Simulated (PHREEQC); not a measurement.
Predominance of Al at 40 °C: total Al 0.004 mol/kgw, C(4) 0.0029, in an inert sodium salt; pH is set by adding NaOH or an inert acid, and the ionic strength runs from 0.022 to 0.55 mol/kgw over the map. No CO2 enters from the air. The second axis is log10 of total S(6) in mol/kgw; Al is present as Al, under 0.21 atm of O2. The run lets Gibbsite, Basaluminite precipitate or redissolve, and no other solid.  Each point names the form that holds most of the Al.

All values are PHREEQC results (ion-association model, wateq4f.dat), not measurements.

```
log total S(6) | pH from 1 to 9 in steps of 0.67
  -0.9 | 3333311111111
  -1.4 | 2333311111111
  -1.9 | 2333311111111
  -2.4 | 2222111111111
  -2.9 | 2222111111111
  -3.4 | 2222111111111
  -3.9 | 2222111111111
  -4.4 | 2222111111111
  -4.9 | 2222111111111
  -5.4 | 2222111111111
  -5.9 | 2222111111111
  -6.4 | 2222111111111
  -6.9 | 2222111111111
```

Key: 1 = Gibbsite (solid), 2 = Al+3, 3 = AlSO4+.

Phases and species missing from the database can't appear, and slow reactions may keep a real system off this map. At this temperature some constants are extrapolated from 25 °C, and those without enthalpy data are left unchanged.
